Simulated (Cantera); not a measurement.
Mixture: C2H4 : O2 : N2 = 1 : 5.08 : 19.1 (molar parts), at 26300 Torr, adiabatic and at constant pressure. Ignition delay is the time to a rise of 400 K.

Detailed kinetics in Cantera: GRI-Mech 3.0 (53 species, 325 reactions). GRI-Mech 3.0 was tuned for natural gas; its chemistry of ethylene as a main component is partial and can be far from experiment. The pressure lies above the range GRI-Mech 3.0 was tuned for (to about 10 atm).

At T0 = 1400 K, what is the delay, and which 7 reactions control it most (d ln τ / d ln k, from doubling and halving each rate constant)?

The delay is 27.8 µs.
```
reaction                  d ln τ / d ln k   faster rate
------------------------  ---------------  ------------
H + O2 <=> O + OH                   -1.15   shortens it
C2H3 + O2 <=> CH2CHO + O            -0.85   shortens it
C2H3 + O2 <=> CH2O + HCO             0.73  lengthens it
H + O2 + N2 <=> HO2 + N2             0.66  lengthens it
C2H4 + O <=> CH2CHO + H             -0.39   shortens it
C2H4 + O <=> CH3 + HCO               0.38  lengthens it
C2H4 + H <=> C2H3 + H2              -0.24   shortens it
```
